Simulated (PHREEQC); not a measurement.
H2SO4 is added in steps, without added water, to 1 kg of water holding 0.014 mol HF, 0.057 mol (CH3)4NF, 0.067 mol (NH4)2SiF6 and 4.4e-05 mol H3PO4, at 20 °C. Oxygen is held at 0.21 atm. CO2 from the air is kept out. Nothing may precipitate in this run.

Base run: PHREEQC, ion-association model, wateq4f.dat. Each further column changes one thing. The table gives H3PO4 (mol/kgw).

```json
[
 {"H2SO4 added (mol)": "0", "base": "9.03e-7", "(CH3)4NF from 0.057 to 0.114 mol/kgw": "3.98e-7", "(CH3)4NF from 0.057 to 0.0513 mol/kgw": "?", "H3PO4 from 4.4e-05 to 0.00044 mol/kgw": "9.34e-6", "solids may form": "9.03e-7"},
 {"H2SO4 added (mol)": "0.003083", "base": "1.45e-6", "(CH3)4NF from 0.057 to 0.114 mol/kgw": "?", "(CH3)4NF from 0.057 to 0.0513 mol/kgw": "?", "H3PO4 from 4.4e-05 to 0.00044 mol/kgw": "1.48e-5", "solids may form": "1.45e-6"},
 {"H2SO4 added (mol)": "0.006167", "base": "2.12e-6", "(CH3)4NF from 0.057 to 0.114 mol/kgw": "8.55e-7", "(CH3)4NF from 0.057 to 0.0513 mol/kgw": "2.42e-6", "H3PO4 from 4.4e-05 to 0.00044 mol/kgw": "2.16e-5", "solids may form": "2.12e-6"},
 {"H2SO4 added (mol)": "0.00925", "base": "2.95e-6", "(CH3)4NF from 0.057 to 0.114 mol/kgw": "1.13e-6", "(CH3)4NF from 0.057 to 0.0513 mol/kgw": "3.42e-6", "H3PO4 from 4.4e-05 to 0.00044 mol/kgw": "3.01e-5", "solids may form": "2.95e-6"},
 {"H2SO4 added (mol)": "0.01233", "base": "4.00e-6", "(CH3)4NF from 0.057 to 0.114 mol/kgw": "1.44e-6", "(CH3)4NF from 0.057 to 0.0513 mol/kgw": "4.70e-6", "H3PO4 from 4.4e-05 to 0.00044 mol/kgw": "4.07e-5", "solids may form": "4.00e-6"},
 {"H2SO4 added (mol)": "0.01542", "base": "5.34e-6", "(CH3)4NF from 0.057 to 0.114 mol/kgw": "1.80e-6", "(CH3)4NF from 0.057 to 0.0513 mol/kgw": "6.36e-6", "H3PO4 from 4.4e-05 to 0.00044 mol/kgw": "5.42e-5", "solids may form": "5.34e-6"},
 {"H2SO4 added (mol)": "0.0185", "base": "7.04e-6", "(CH3)4NF from 0.057 to 0.114 mol/kgw": "2.20e-6", "(CH3)4NF from 0.057 to 0.0513 mol/kgw": "8.50e-6", "H3PO4 from 4.4e-05 to 0.00044 mol/kgw": "7.15e-5", "solids may form": "7.04e-6"},
 {"H2SO4 added (mol)": "0.02158", "base": "9.20e-6", "(CH3)4NF from 0.057 to 0.114 mol/kgw": "2.67e-6", "(CH3)4NF from 0.057 to 0.0513 mol/kgw": "1.12e-5", "H3PO4 from 4.4e-05 to 0.00044 mol/kgw": "9.32e-5", "solids may form": "9.20e-6"},
 {"H2SO4 added (mol)": "0.02467", "base": "1.18e-5", "(CH3)4NF from 0.057 to 0.114 mol/kgw": "3.20e-6", "(CH3)4NF from 0.057 to 0.0513 mol/kgw": "1.43e-5", "H3PO4 from 4.4e-05 to 0.00044 mol/kgw": "0.000120", "solids may form": "1.18e-5"},
 {"H2SO4 added (mol)": "0.02775", "base": "1.48e-5", "(CH3)4NF from 0.057 to 0.114 mol/kgw": "3.82e-6", "(CH3)4NF from 0.057 to 0.0513 mol/kgw": "1.75e-5", "H3PO4 from 4.4e-05 to 0.00044 mol/kgw": "0.000149", "solids may form": "1.48e-5"},
 {"H2SO4 added (mol)": "0.03083", "base": "1.78e-5", "(CH3)4NF from 0.057 to 0.114 mol/kgw": "4.54e-6", "(CH3)4NF from 0.057 to 0.0513 mol/kgw": "?", "H3PO4 from 4.4e-05 to 0.00044 mol/kgw": "0.000179", "solids may form": "1.78e-5"},
 {"H2SO4 added (mol)": "0.03392", "base": "2.06e-5", "(CH3)4NF from 0.057 to 0.114 mol/kgw": "5.37e-6", "(CH3)4NF from 0.057 to 0.0513 mol/kgw": "2.30e-5", "H3PO4 from 4.4e-05 to 0.00044 mol/kgw": "0.000207", "solids may form": "2.06e-5"},
 {"H2SO4 added (mol)": "0.037", "base": "2.31e-5", "(CH3)4NF from 0.057 to 0.114 mol/kgw": "6.34e-6", "(CH3)4NF from 0.057 to 0.0513 mol/kgw": "2.52e-5", "H3PO4 from 4.4e-05 to 0.00044 mol/kgw": "0.000232", "solids may form": "2.31e-5"}
]
```

What belongs in the gaps?


- 0, (CH3)4NF from 0.057 to 0.0513 mol/kgw: 1.01e-6
- 0.003083, (CH3)4NF from 0.057 to 0.114 mol/kgw: 6.12e-7
- 0.003083, (CH3)4NF from 0.057 to 0.0513 mol/kgw: 1.64e-6
- 0.03083, (CH3)4NF from 0.057 to 0.0513 mol/kgw: 2.04e-5

(CH3)4N+ isn't in the database: it is added as a free cation with an ion size of 4 Å. H3PO4, which wateq4f.dat lacks, is added to it with the constant of phreeqc.dat. SiF6-2 is the database's only silicon fluoride. Solids allowed in the column 'solids may form': Chalcedony.
